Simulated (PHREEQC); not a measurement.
Solution A (0.022 mol Cu(BF4)2, 0.0012 mol H2SO4 and 4.1e-05 mol KCl per kg of water) is mixed with solution B (0.17 mol HNO3, 6.6e-05 mol H4SiO4 and 0.019 mol CuSO4 per kg of water) at 25 °C; shares are by mass of water, 1 kg in all. Oxygen alone is held at its pressure in air (log pO2 = -0.68). No CO2 enters from the air. No solid was allowed to form.

All values are PHREEQC results (ion-association model, wateq4f.dat), not measurements.

```tsv
share of solution B	pH	H4SiO4 (mol/kgw)	BF4- (mol/kgw)
0	2.56	0	0.0398
0.05	2.09	2.89e-9	0.0380
0.1	1.85	9.83e-9	0.0360
0.15	1.69	2.14e-8	0.0338
0.2	1.58	3.84e-8	0.0317
0.25	1.49	6.20e-8	0.0295
0.3	1.41	?	0.0274
0.35	1.35	1.35e-7	0.0252
0.4	1.29	1.90e-7	0.0231
0.45	1.24	2.62e-7	?
0.5	1.20	3.58e-7	0.0188
0.55	1.16	4.87e-7	0.0167
0.6	?	6.65e-7	0.0146
0.65	1.09	9.17e-7	0.0125
0.7	?	?	0.0105
0.75	1.03	1.88e-6	0.00839
0.8	1.01	2.89e-6	0.00636
0.85	?	4.89e-6	0.00436
0.9	0.96	9.92e-6	?
0.95	0.93	2.97e-5	0.000718
1	0.91	6.60e-5	0
```

Problem. What belongs in the gaps?

Solution. 
- 0.3, H4SiO4 (mol/kgw): 9.35e-8
- 0.45, BF4- (mol/kgw): 0.0210
- 0.6, pH: 1.13
- 0.7, pH: 1.06
- 0.7, H4SiO4 (mol/kgw): 1.29e-6
- 0.85, pH: 0.98
- 0.9, BF4- (mol/kgw): 0.00244

SiF6-2 is the database's only silicon fluoride. Real BF4- forms and hydrolyses slowly; the run takes it at equilibrium.
